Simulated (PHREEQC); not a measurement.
# Acid mine or pickling water (model solution)

Synthetic water in mg/L, 25 °C, pH 3.38, pe 8.4: Na 5540; K 192; Ca 1.57; Mg 270; Cl 1490; S(6) as SO4 11400; O(0) (dissolved oxygen) 8.32; N(5) as NO3 1.92; Ba 4.

Valence states are taken as typed.

Model: ion-association model, phreeqc.dat, run in PHREEQC.

No solid was allowed to form.

Q: Estimate the ionic strength, specific conductance, charge-balance error.

A: ionic strength 0.334 mol/kgw; specific conductance 19800 µS/cm; charge-balance error -2.0 %.

Q: In which forms is S present?

A: SO4-2 73 %, NaSO4- 20 %, MgSO4 5.5 %, HSO4- 1.0 %, KSO4- 0.5 % of the S.

Examples of supersaturated solids here: Barite. Others may be too.
